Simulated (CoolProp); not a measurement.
The fluid at 293.15 K and 0.301 MPa flows at 0.23 m/s in a round tube of 2 mm bore and 45 µm roughness, fully developed (64/Re and Nu = 3.66 if laminar; Colebrook and Gnielinski if turbulent). The same conditions are run with several fluids, on thermodynamics alone (safety and materials aside).

Model: reference Helmholtz-energy equation of state of each fluid (R1234yf: Lemmon 2022; R407C: Lemmon 2003; normal hydrogen: Leachman 2009; oxygen: Schmidt 1985; R410A: Lemmon 2003), in CoolProp. Blends and air are pseudo-pure fits.

| fluid | Reynolds number | Darcy friction factor | pressure drop (Pa/m) | heat-transfer coefficient (W/(m² K)) | mass flow (kg/h) |
|---|---|---|---|---|---|
| R1234yf | 573 | 0.112 | 22.4 | 24.4 | 0.0395 |
| R407C | 429 | 0.149 | 22.2 | 23.9 | 0.0292 |
| normal hydrogen | 13.0 | 4.93 | 16.2 | 336 | 0.000646 |
| oxygen | 89.7 | 0.714 | 37.4 | 47.7 | 0.0103 |
| R410A | 339 | 0.189 | 23.4 | 24.1 | 0.0244 |

Transport values come from each fluid's own correlations; those of R1234yf are estimates that may be off by 10 % or more.
